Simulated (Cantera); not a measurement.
An adiabatic, constant-volume homogeneous reactor starts with CH4 : O2 : N2 = 1 : 1.18 : 4.42 (molar parts), equivalence ratio 1.7, at 1325 K and 0.470 bar.

Cantera simulation using GRI-Mech 3.0 (53 species, 325 reactions); the numbers are that mechanism's predictions, not measurements.

x: mole fraction; the columns are a selection and need not sum to one.

```csv
t (s),T (K),P (bar),x CH4,x O2,x H2O2,x CH2CO,x CH2O
1.00e-6,1325,0.470,0.152,0.179,3.40e-12,<1e-12,2.50e-12
3.05e-6,1325,0.470,0.152,0.179,3.13e-11,<1e-12,2.57e-11
9.32e-6,1325,0.470,0.152,0.179,2.83e-10,<1e-12,2.59e-10
2.85e-5,1325,0.470,0.152,0.179,…,<1e-12,2.54e-9
8.69e-5,1325,0.470,0.152,0.179,…,<1e-12,2.58e-8
0.000265,1325,0.470,0.152,0.179,…,<1e-12,3.06e-7
0.000809,1325,0.470,0.151,0.179,1.89e-7,1.60e-12,4.81e-6
0.00247,1325,0.470,0.151,0.179,1.99e-7,1.21e-9,6.28e-5
0.00754,1330,0.472,0.150,0.178,…,1.44e-7,0.000430
0.0230,2738,1.11,1.36e-12,0.000523,3.98e-8,<1e-12,5.13e-9
0.0703,2738,1.11,1.36e-12,0.000522,3.97e-8,<1e-12,5.13e-9
0.215,2738,1.11,1.36e-12,0.000522,3.97e-8,<1e-12,5.13e-9
0.655,2738,1.11,1.36e-12,0.000522,3.97e-8,<1e-12,5.13e-9
2.00,2738,1.11,1.36e-12,0.000522,3.97e-8,<1e-12,5.13e-9
```

Question: Some entries are withheld; supply them.

Answer: 
- 2.85e-5, x H2O2: 2.40e-9
- 8.69e-5, x H2O2: 1.71e-8
- 0.000265, x H2O2: 8.20e-8
- 0.00754, x H2O2: 6.66e-7
